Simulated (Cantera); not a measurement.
Ignition delay

Mixture: 3.91 % C2H4, 20.2 % O2, 75.9 % N2, equivalence ratio 0.58, at 0.810 bar, adiabatic and at constant pressure. Ignition delay is the time to a rise of 400 K.

Detailed kinetics in Cantera: GRI-Mech 3.0 (53 species, 325 reactions). GRI-Mech 3.0 was tuned for natural gas; its chemistry of ethylene as a main component is partial and can be far from experiment.

```json
[
 {"T0 (K)": "1148", "delay (ms)": "1.05"},
 {"T0 (K)": "1198", "delay (ms)": "0.383"},
 {"T0 (K)": "1248", "delay (ms)": "0.212"},
 {"T0 (K)": "1298", "delay (ms)": "0.140"},
 {"T0 (K)": "1348", "delay (ms)": "0.100"},
 {"T0 (K)": "1398", "delay (ms)": "0.0763"}
]
```

```
Property                                               Result
--------------------------------------------------  ---------
apparent activation energy between 1298 and 1398 K  91 kJ/mol
```
